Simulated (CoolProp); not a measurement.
The fluid at 384.74 K and 1.54 MPa (stagnation) flows isentropically through a choked orifice. The same conditions are run with several fluids, on thermodynamics alone (safety and materials aside).

Computed with CoolProp (reference Helmholtz-energy equation of state of each fluid (sulfur dioxide: Gao 2016; R143a: Lemmon and Jacobsen 2000; ethylene: Smukala 2000; R1123: Akasaka 2020; R227EA: Lemmon 2016)).

| fluid | throat to inlet pressure ratio | mass flux (kg/(m² s)) | throat temperature (K) |
|---|---|---|---|
| sulfur dioxide | 0.560 | 4760 | 340.9 |
| R143a | 0.594 | ___ | 363.8 |
| ethylene | ___ | 3010 | 347.9 |
| R1123 | 0.586 | 5060 | 361.3 |
| R227EA | ___ | ___ | 371.3 |

Problem. Some entries are withheld; supply them.

Solution. 
- R143a, mass flux (kg/(m² s)): 5160
- ethylene, throat to inlet pressure ratio: 0.564
- R227EA, throat to inlet pressure ratio: 0.616
- R227EA, mass flux (kg/(m² s)): 7350
